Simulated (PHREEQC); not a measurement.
A made-up water analysis in mg/kgw, 25 °C, pH 5.72, pe 0.8: Na 62; K 53.3; Ca 290; Mg 21.9; Cl 336; S(6) as SO4 127; Alkalinity as HCO3 487; Mn(2) 0.356; Li 1.83; Sr 6.78; Si as SiO2 1.59; Ba 2.75; Fe(2) 2.12.

Na is adjusted to close the charge balance.
Valence states are taken as typed.

Model: ion-association model, wateq4f.dat, run in PHREEQC.

No solid was allowed to form.

### Question
Order these Sr species by the share of Sr that they hold, largest first: SrSO4, SrHCO3+, Sr+2.

### Answer
Sr+2 (90 %), SrHCO3+ (5.7 %), SrSO4 (4.7 %)

### Question
Order these Mg species by the share of Mg that they hold, largest first: Mg+2, MgSO4, MgHCO3+.

### Answer
Mg+2 (90 %), MgSO4 (5.7 %), MgHCO3+ (4.5 %)

The pH is 5.72 and the ionic strength 0.0272 mol/kgw. Saturation is exceeded, for instance for Barite; the values hold only as long as no solid forms. Species that the database lacks are ignored.
